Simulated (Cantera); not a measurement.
Input: 1 mol CCl4, 0.032 mol HCl, 0.066 mol F2, equilibrated at 2050 °C and 46.0 mbar.

Cantera equilibrium calculation (NASA polynomials, part measured and part estimated; ideal gas, pure solids and liquids). The numbers say what is thermodynamically allowed, not how fast it happens.

```csv
species,before,after
CF4,7.76e-5,0.468
CF2,0.00453,0.352
F,0.0151,0.133
Cl,0.963,0.0109
CF3,3.38e-5,0.0231
HF,0.00701,0.0110
Cl2,0.00929,1.19e-6
C2Cl2,3.56e-5,4.58e-9
C2F4,4.68e-9,2.82e-5
HCl,0.000789,1.59e-6
C2F2,2.14e-7,1.66e-5
ClF,0.000250,2.50e-5
"C(graphite), mol",0.979,1.54
```
Gas species are given as mole fractions.

**Question.** What was changed between the two runs?
A. CCl4 replaced by c-C4F8
B. temperature from 2050 °C to 2877 °C
C. pressure from 46.0 mbar to 4.50 Pa
D. F2 from 0.066 to 0.02 mol

**Answer.** A, CCl4 replaced by c-C4F8. The feed counts by its element totals alone. The tables' values for C2F4 are old estimates; treat these amounts as uncertain. Gases not in the tables: C2F6 and larger saturated fluorocarbons
